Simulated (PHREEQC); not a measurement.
PHREEQC input (Pitzer model, pitzer.dat):

```
SOLUTION 1
  temp 30
  units mol/kgw
  pH 7 charge
  Cl 11.66
  Mn 2.5
  Na 5.8
END
```

Output:

```
Initial solution 1.

-----------------------------Solution composition------------------------------

	Elements           Molality       Moles

	Cl                1.166e+01   1.166e+01
	Mn                2.500e+00   2.500e+00
	Na                5.800e+00   5.800e+00

----------------------------Description of solution----------------------------

                                       pH  =  -1.710      Charge balance
                                       pe  =   4.000
    Specific Conductance (µS/cm,  30°C)  = 276441
                        Density (g/cm³)  =   1.36726
                               Volume (L)  =   1.23235
                        Activity of water  =   0.507
                 Ionic strength (mol/kgw)  =   1.416e+01
                       Mass of water (kg)  =   1.000e+00
                 Total alkalinity (eq/kg)  =  -8.600e-01
                       Temperature (°C)  =  30.00
                  Electrical balance (eq)  =  -1.040e-11
 Percent error, 100*(Cat-|An|)/(Cat+|An|)  =  -0.00
                               Iterations  =  18
                         Gamma iterations  =   6
                      Osmotic coefficient  =   1.80894
                         Density of water  =   0.99564
                                  Total H  = 1.118724e+02
                                  Total O  = 5.550622e+01

----------------------------Distribution of species----------------------------

                                                    MacInnes  MacInnes
                                MacInnes       Log       Log       Log    mole V
   Species          Molality    Activity  Molality  Activity     Gamma  cm³/mol

   H+              8.600e-01   5.124e+01    -0.066     1.710     1.775      0.00
   OH-             3.747e-15   1.454e-16   -14.426   -15.838    -1.411     15.17
   H2O             5.551e+01   5.074e-01     1.744    -0.295     0.000     18.09
Cl            1.166e+01
   Cl-             1.166e+01   9.870e+00     1.067     0.994    -0.072     20.99
Mn            2.500e+00
   Mn+2            2.500e+00   3.431e+01     0.398     1.535     1.138    -12.90
Na            5.800e+00
   Na+             5.800e+00   3.060e+01     0.763     1.486     0.722      2.67

------------------------------Saturation indices-------------------------------

  Phase               SI** log IAP   log K(303 K,   1 atm)

  H2O(g)           -1.67     -0.29    1.38  H2O
  Halite            0.89      2.48    1.59  NaCl

**For a gas, SI = log10(fugacity). Fugacity = pressure * phi / 1 atm.
  For ideal gases, phi = 1.
```

No solid was allowed to form. The solution is supersaturated, for example in Halite, so a real one may precipitate; this is no full list. Species that the database lacks are ignored. In brines, pH and single-ion activities rest on the MacInnes convention. Rows of some solids may be left out of the saturation table. The pe isn't typed and stays at its default of 4, so the indices of metals, sulfur and redox gases mean little.
